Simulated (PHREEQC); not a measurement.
PHREEQC input (ion-association model, phreeqc.dat):

```
SOLUTION 1
  temp 25
  units mol/kgw
  pH 7 charge
  F 0.018
  B 0.001
  Na 0.0005
  Cl 0.00023
  Li 0.00023
END
```

Output (species under 1e-12 mol/kgw left out):

```
Initial solution 1.

-----------------------------Solution composition------------------------------

	Elements           Molality       Moles

	B                 1.000e-03   1.000e-03
	Cl                2.300e-04   2.300e-04
	F                 1.800e-02   1.800e-02
	Li                2.300e-04   2.300e-04
	Na                5.000e-04   5.000e-04

----------------------------Description of solution----------------------------

                                       pH  =   2.517      Charge balance
                                       pe  =   4.000
    Specific Conductance (µS/cm,  25°C)  = 1267
                        Density (g/cm³)  =   0.99729
                               Volume (L)  =   1.00311
                        Activity of water  =   1.000
                 Ionic strength (mol/kgw)  =   3.969e-03
                       Mass of water (kg)  =   1.000e+00
                 Total alkalinity (eq/kg)  =  -1.750e-02
                       Temperature (°C)  =  25.00
                  Electrical balance (eq)  =  -3.871e-13
 Percent error, 100*(Cat-|An|)/(Cat+|An|)  =  -0.00
                               Iterations  =  14
                                  Total H  = 1.110270e+02
                                  Total O  = 5.550627e+01

----------------------------Distribution of species----------------------------

                                               Log       Log       Log    mole V
   Species          Molality    Activity  Molality  Activity     Gamma  cm³/mol

   H+              3.240e-03   3.044e-03    -2.489    -2.517    -0.027      0.00
   OH-             3.561e-12   3.324e-12   -11.448   -11.478    -0.030     -4.07
   H2O             5.551e+01   9.997e-01     1.744    -0.000     0.000     18.07
B             1.000e-03
   BF4-            9.601e-04   8.968e-04    -3.018    -3.047    -0.030     (0)
   BF3OH-          3.152e-05   2.944e-05    -4.501    -4.531    -0.030     (0)
   H3BO3           4.581e-06   4.585e-06    -5.339    -5.339     0.000     39.23
   BF2(OH)2-       3.844e-06   3.591e-06    -5.415    -5.445    -0.030     (0)
   BF(OH)3-        4.798e-09   4.482e-09    -8.319    -8.349    -0.030     (0)
Cl            2.300e-04
   Cl-             2.300e-04   2.147e-04    -3.638    -3.668    -0.030     18.10
F             1.800e-02
   HF              1.120e-02   1.121e-02    -1.951    -1.950     0.000     12.50
   F-              2.631e-03   2.455e-03    -2.580    -2.610    -0.030     -1.29
   BF4-            9.601e-04   8.968e-04    -3.018    -3.047    -0.030     (0)
   HF2-            1.131e-04   1.056e-04    -3.947    -3.976    -0.030     22.09
   BF3OH-          3.152e-05   2.944e-05    -4.501    -4.531    -0.030     (0)
   BF2(OH)2-       3.844e-06   3.591e-06    -5.415    -5.445    -0.030     (0)
   NaF             6.589e-07   6.595e-07    -6.181    -6.181     0.000      7.26
   BF(OH)3-        4.798e-09   4.482e-09    -8.319    -8.349    -0.030     (0)
Li            2.300e-04
   Li+             2.300e-04   2.153e-04    -3.638    -3.667    -0.029     -1.38
Na            5.000e-04
   Na+             4.993e-04   4.668e-04    -3.302    -3.331    -0.029     -1.43
   NaF             6.589e-07   6.595e-07    -6.181    -6.181     0.000      7.26

------------------------------Saturation indices-------------------------------

  Phase               SI** log IAP   log K(298 K,   1 atm)

  H2(g)           -13.08    -16.18   -3.10  H2
  H2O(g)           -1.50     -0.00    1.50  H2O
  Halite           -8.57     -7.00    1.57  NaCl
  O2(g)           -57.12    -60.01   -2.89  O2

**For a gas, SI = log10(fugacity). Fugacity = pressure * phi / 1 atm.
  For ideal gases, phi = 1.
```

Precipitation was switched off in this run. Species that the database lacks are ignored. Real BF4- forms and hydrolyses slowly; the run takes it at equilibrium. Rows of some solids may be left out of the saturation table. The pe isn't typed and stays at its default of 4, so the indices of metals, sulfur and redox gases mean little. The printed conductance leaves out ions that have no diffusion coefficient in the database.
